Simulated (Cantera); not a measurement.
Cantera with NASA thermochemical tables; ideal gases at 1 bar, condensed phases pure. Values are per mole of reaction as written; species without (g) are pure solids or liquids, kept so even where they would boil at 1 bar.

Problem. Between 300 and 2898 K, where is each reaction favourable under standard conditions?
- H2O2(g) + 2 B ⇌ 2 H(g) + B2O2(g)
- 2 O(g) + 2 B ⇌ B2O2(g)
- H2(g) + 2 HBO2(g) ⇌ 2 H2O(g) + B2O2(g)

Solution. 
- H2O2(g) + 2 B ⇌ 2 H(g) + B2O2(g): ΔG° is 49 kJ at 300 K and -571 kJ at 2898 K; it changes sign between 300 and 2448 K. ΔH° is 17 kJ and ΔS° 203 J/K at 2898 K.
- 2 O(g) + 2 B ⇌ B2O2(g): ΔG° is -927 kJ at 300 K and -614 kJ at 2898 K; it stays negative (K > 1). ΔH° is -1095 kJ and ΔS° -166 J/K at 2898 K.
- H2(g) + 2 HBO2(g) ⇌ 2 H2O(g) + B2O2(g): ΔG° is 179 kJ at 300 K and 145 kJ at 2898 K; it stays positive (K < 1). ΔH° is 182 kJ and ΔS° 13 J/K at 2898 K.
